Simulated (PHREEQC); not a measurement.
Predominance of As at 10 °C: total As 6e-07 mol/kgw, Br 0.014, in an inert sodium salt; pH is set by adding NaOH or an inert acid, and the ionic strength runs from 0.14 to 0.27 mol/kgw over the map. No CO2 enters from the air. The second axis is pe, inside the stability field of water, with full redox equilibrium. The run lets Arsenolite, As_native precipitate or redissolve, and no other solid.  Each point names the form that holds most of the As.

Computed with PHREEQC (ion-association model, wateq4f.dat).

Task: At pe = 12.5, how does the predominant form change with pH (grid from 1 to 8, step 1)?

Result: H3AsO4 (aq) at pH 1 to 2; H2AsO4- at pH 3 to 6; HAsO4-2 at pH 7 to 8.

Task: At pe = 5, how does the predominant form change with pH (grid from 1 to 13, step 1)?

Result: H3AsO3 (aq) at pH 1 to 4; H2AsO4- at pH 5 to 6; HAsO4-2 at pH 7 to 11; AsO4-3 at pH 12 to 13.

Phases and species missing from the database can't appear, and slow reactions may keep a real system off this map. Constants without temperature data keep their 25 °C values here. Bromine and chlorine redox is not in the database.
